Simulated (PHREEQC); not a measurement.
Solution (35 °C): 0.0031 mol/kgw CaSO4, 0.0014 mol/kgw Na2HPO4 and 0.0025 mol/kgw MgSO4. Closed to the air; pH follows from the charge balance.

Model: ion-association model, wateq4f.dat, run in PHREEQC.

**Question.** Give the saturation index SI = log(IAP/K) of Epsomite (MgSO4:7H2O), Brucite (Mg(OH)2), before anything precipitates. Which could form?

**Answer.** Epsomite -3.58; Brucite -3.70. All of them are undersaturated. (pH 7.77.)

H3PO4, which wateq4f.dat lacks, is added to it with the constant of phreeqc.dat.

A positive SI says that a solid can form, not how fast.
